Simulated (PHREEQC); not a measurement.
Part of a PHREEQC output (Pitzer model, pitzer.dat) (species under 1e-09 mol/kgw left out):

```
Initial solution 1.

-----------------------------Solution composition------------------------------

	Elements           Molality       Moles

	Br                1.700e-02   1.700e-02
	C(4)              2.100e-04   2.100e-04
	K                 1.700e-02   1.700e-02
	Na                1.421e-02   1.421e-02

----------------------------Description of solution----------------------------

                                       pH  =  12.063      Charge balance
                                       pe  =   4.000
    Specific Conductance (µS/cm,  25°C)  = 5348
                        Density (g/cm³)  =   0.99913
                               Volume (L)  =   1.00347
                        Activity of water  =   0.999
                 Ionic strength (mol/kgw)  =   3.142e-02
                       Mass of water (kg)  =   1.000e+00
                 Total alkalinity (eq/kg)  =   1.421e-02
                       Total CO2 (mol/kg)  =   2.100e-04
                       Temperature (°C)  =  25.00
                  Electrical balance (eq)  =  -6.147e-12
 Percent error, 100*(Cat-|An|)/(Cat+|An|)  =  -0.00
                               Iterations  =  14
                         Gamma iterations  =   3
                      Osmotic coefficient  =   0.95036
                         Density of water  =   0.99704
                                  Total H  = 1.110262e+02
                                  Total O  = 5.552064e+01

----------------------------Distribution of species----------------------------

                                                    MacInnes  MacInnes
                                MacInnes       Log       Log       Log    mole V
   Species          Molality    Activity  Molality  Activity     Gamma  cm³/mol

   OH-             1.379e-02   1.169e-02    -1.860    -1.932    -0.072     -3.94
   H2O             5.551e+01   9.989e-01     1.744    -0.000     0.000     18.07
Br            1.700e-02
   Br-             1.700e-02   1.435e-02    -1.770    -1.843    -0.073     24.80
C(4)          2.100e-04
   CO3-2           2.078e-04   1.034e-04    -3.682    -3.985    -0.303     -3.19
   HCO3-           2.185e-06   1.953e-06    -5.661    -5.709    -0.049     24.93
K             1.700e-02
   K+              1.700e-02   1.442e-02    -1.770    -1.841    -0.072      9.13
Na            1.421e-02
   Na+             1.421e-02   1.205e-02    -1.847    -1.919    -0.072     -1.27

------------------------------Saturation indices-------------------------------

  Phase               SI** log IAP   log K(298 K,   1 atm)

  CO2(g)           -9.96    -11.43   -1.47  CO2
  H2O(g)           -1.50     -0.00    1.50  H2O
  Kalicinite       -7.95    -17.89   -9.94  KHCO3
  Nahcolite        -7.23    -17.97  -10.74  NaHCO3
  Natron           -7.00     -7.83   -0.82  Na2CO3:10H2O
  Trona           -14.41    -25.79  -11.38  Na3H(CO3)2:2H2O

**For a gas, SI = log10(fugacity). Fugacity = pressure * phi / 1 atm.
  For ideal gases, phi = 1.
```

Problem. What share of the C does its main species hold, and what mean charge does dissolved C carry?

Solution. CO3-2 holds 99 % of the C; over all its species the charge per C is -1.99.

Precipitation was switched off in this run. Rows of some solids may be left out of the saturation table. The pe isn't typed and stays at its default of 4, so the indices of metals, sulfur and redox gases mean little.
